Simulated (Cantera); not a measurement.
Mixture: CH3OH : O2 : N2 = 1 : 1.25 : 4.7 (molar parts), equivalence ratio 1.2, at 500000 Pa, adiabatic and at constant pressure. Ignition delay is the time to a rise of 400 K.

Model: GRI-Mech 3.0 (53 species, 325 reactions), integrated in Cantera. GRI-Mech 3.0 was tuned for natural gas; its chemistry of methanol as a main component is partial and can be far from experiment.

Problem. At T0 = 1250 K, what is the delay, and which 5 reactions control it most (d ln τ / d ln k, from doubling and halving each rate constant)?

Solution. The delay is 1.07 ms.
```csv
reaction,d ln τ / d ln k,faster rate
2 OH (+M) <=> H2O2 (+M),-0.31,shortens it
CH2O + HO2 <=> H2O2 + HCO,-0.24,shortens it
CH3 + OH (+M) <=> CH3OH (+M),-0.18,shortens it
CH2(S) + H2O (+M) <=> CH3OH (+M),-0.15,shortens it
H + O2 <=> O + OH,-0.07,shortens it
```
